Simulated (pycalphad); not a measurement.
The Mg-Y system

Source of the numbers: pycalphad with the COST 507 light-alloy database (1999); pressure 1 atm. No gas phase is included, though pure Mg would boil below 1650 K. The database dates from 1999; later assessments differ in places, in temperatures and in the compounds included. Kinetics are ignored, which matters at the lower temperatures.

Phases 1 to 3 are ordered by rising Y content. The map covers 350 K to 1650 K; reactions that its mapper missed or could not classify are not listed.

| reaction on cooling | T (K) | Y in phase 1 (at.%) | Y in phase 2 (at.%) | Y in phase 3 (at.%) |
|---|---|---|---|---|
| liquid + bcc → MGY_GAMMA | … | 46.6 | 49.4 | 58.8 |
| liquid + MGY_GAMMA → MG2Y | 1058.5 | 27.6 | 33.3 | 47.4 |
| bcc → MGY_GAMMA + hcp | 1048.0 | 49.9 | 71.7 | 84.2 |
| liquid + MG2Y → MG24Y5 | … | 14.6 | 16.3 | 33.3 |
| liquid → hcp + MG24Y5 | 847.6 | 4.2 | 8.2 | 13.6 |

What belongs in the gaps?


- liquid + bcc → MGY_GAMMA, T (K): 1213.3
- liquid + MG2Y → MG24Y5, T (K): 889.4

Database names, with the compositions (at.%) that they take in these runs: MGY_GAMMA: Mg 50-53 Y 47-50; MG2Y: Mg 67 Y 33; MG24Y5: Mg 83-86 Y 14-17.
